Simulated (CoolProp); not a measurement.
A single-stage vapour-compression cycle with the fluid: evaporating at 194.15 K (dew point), condensing at 242.15 K (bubble point), superheat 8 K, subcooling 2 K, compressor efficiency 0.6, no pressure losses. The same conditions are run with several fluids, on thermodynamics alone (safety and materials aside).

Computed with CoolProp (reference Helmholtz-energy equation of state of each fluid (CH3F (R41): Lemmon 2006; R143a: Lemmon and Jacobsen 2000; CHF3 (R23): Penoncello 2003; carbonyl sulfide: Lemmon 2006; C2F6 (R116): Lemmon 2006; propylene: Lemmon 2013)).

```tsv
fluid	cooling COP	pressure ratio	discharge temperature (K)	refrigerating effect (kJ/kg)	volumetric capacity (kJ/m³)
CH3F (R41)	1.87	?	394.7	400	820
R143a	2.00	?	318.1	193	165
CHF3 (R23)	1.87	8.10	?	182	949
carbonyl sulfide	1.94	10.7	?	?	213
C2F6 (R116)	?	7.65	272.5	75.8	624
propylene	2.02	10.9	336.6	?	?
```

Question: Complete the blanks.

Answer: 
- CH3F (R41), pressure ratio: 8.11
- R143a, pressure ratio: 12.3
- CHF3 (R23), discharge temperature (K): 346.0
- carbonyl sulfide, discharge temperature (K): 410.5
- carbonyl sulfide, refrigerating effect (kJ/kg): 278
- C2F6 (R116), cooling COP: 1.80
- propylene, refrigerating effect (kJ/kg): 381
- propylene, volumetric capacity (kJ/m³): 180
